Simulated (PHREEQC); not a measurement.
PHREEQC input (Pitzer model, pitzer.dat):

```
SOLUTION 1
  temp 85
  pressure 50
  units mol/kgw
  pH 7 charge
  K 0.98
  B 0.012
  Cl 0.048
  Mg 0.024
  C(4) 1 CO2(g) -3.5
END
```

Output:

```
Initial solution 1.

-----------------------------Solution composition------------------------------

	Elements           Molality       Moles

	B                 1.200e-02   1.200e-02
	C(4)              5.077e-01   5.077e-01  Equilibrium with CO2(g)
	Cl                4.800e-02   4.800e-02
	K                 9.800e-01   9.800e-01
	Mg                2.400e-02   2.400e-02

----------------------------Description of solution----------------------------

                                       pH  =  10.316      Charge balance
                                       pe  =   4.000
    Specific Conductance (µS/cm,  85°C)  = 167042
                        Density (g/cm³)  =   1.02737
                               Volume (L)  =   1.04367
                        Activity of water  =   0.977
                 Ionic strength (mol/kgw)  =   1.448e+00
                       Mass of water (kg)  =   1.000e+00
                 Total alkalinity (eq/kg)  =   9.800e-01
                       Total CO2 (mol/kg)  =   5.077e-01
                       Temperature (°C)  =  85.00
                           Pressure (atm)  = 50.00
                  Electrical balance (eq)  =  -1.258e-11
 Percent error, 100*(Cat-|An|)/(Cat+|An|)  =  -0.00
                               Iterations  =  24
                         Gamma iterations  =   5
                      Osmotic coefficient  =   0.82361
                         Density of water  =   0.97086
                                  Total H  = 1.111273e+02
                                  Total O  = 5.708715e+01

----------------------------Distribution of species----------------------------

                                                    MacInnes  MacInnes
                                MacInnes       Log       Log       Log    mole V
   Species          Molality    Activity  Molality  Activity     Gamma  cm³/mol

   OH-             9.355e-03   6.704e-03    -2.029    -2.174    -0.145     -1.57
   H+              1.546e-10   4.826e-11    -9.811   -10.316    -0.505      0.00
   H2O             5.551e+01   9.770e-01     1.744    -0.010     0.000     18.56
B             1.200e-02
   B(OH)4-         1.137e-02   5.693e-03    -1.944    -2.245    -0.300     (0)
   B(OH)3          5.752e-04   4.410e-04    -3.240    -3.356    -0.115     41.69
   MgB(OH)4+       5.278e-05   1.618e-05    -4.278    -4.791    -0.513     (0)
   B3O3(OH)4-      1.872e-07   6.392e-08    -6.728    -7.194    -0.467     (0)
   B4O5(OH)4-2     4.495e-08   1.539e-09    -7.347    -8.813    -1.465     (0)
C(4)          5.077e-01
   CO3-2           4.373e-01   5.341e-02    -0.359    -1.272    -0.913      1.31
   HCO3-           5.719e-02   3.393e-02    -1.243    -1.469    -0.227     28.77
   MgCO3           1.325e-02   1.325e-02    -1.878    -1.878     0.000    -16.75
   CO2             3.209e-06   3.557e-06    -5.494    -5.449     0.045     37.63
Cl            4.800e-02
   Cl-             4.800e-02   2.761e-02    -1.319    -1.559    -0.240     18.85
K             9.800e-01
   K+              9.800e-01   5.315e-01    -0.009    -0.275    -0.266     11.18
Mg            2.400e-02
   MgCO3           1.325e-02   1.325e-02    -1.878    -1.878     0.000    -16.75
   Mg+2            9.769e-03   1.175e-04    -2.010    -3.930    -1.920    -21.32
   MgOH+           9.258e-04   2.876e-04    -3.033    -3.541    -0.508     (0)
   MgB(OH)4+       5.278e-05   1.618e-05    -4.278    -4.791    -0.513     (0)

------------------------------Saturation indices-------------------------------

  Phase               SI** log IAP   log K(358 K,  50 atm)

  Bischofite      -10.97     -7.11    3.86  MgCl2:6H2O
  Boric_acid,s     -3.30     -3.36   -0.06  B(OH)3
  Brucite           1.97     -8.28  -10.25  Mg(OH)2
  Carnallite      -13.25     -8.94    4.31  KMgCl3:6H2O
  CO2(g)           -3.50     -5.45   -1.95  CO2	 Pressure   0.0 atm, phi 1.000
  H2O(g)           -0.24     -0.01    0.23  H2O
  K2B4O7:4H2O      -7.11      6.67   13.78  K2B4O7:4H2O
  Kalicinite       -1.91    -11.86   -9.95  KHCO3
  KB5O8:4H2O      -11.26     -6.71    4.55  KB5O8:4H2O
  Magnesite         2.78     -5.20   -7.98  MgCO3
  MgCl2_2H2O      -17.43     -7.07   10.36  MgCl2:2H2O
  MgCl2_4H2O      -12.79     -7.09    5.70  MgCl2:4H2O
  Sylvite          -3.13     -1.83    1.29  KCl

**For a gas, SI = log10(fugacity). Fugacity = pressure * phi / 1 atm.
  For ideal gases, phi = 1.
```

This is a speciation only: nothing precipitates in the calculation. Examples of supersaturated solids here: Magnesite (slow to form). Others may be too. In brines, pH and single-ion activities rest on the MacInnes convention. Under pressure, the constants of complexes without a molar volume in the database are unreliable. Constants without temperature data keep their 25 °C values here. Rows of some solids may be left out of the saturation table. The pe isn't typed and stays at its default of 4, so the indices of metals, sulfur and redox gases mean little. Solids whose constants lack an enthalpy keep their 25 °C log K in the table. Solids without a molar volume get a wrong pressure term in the table.
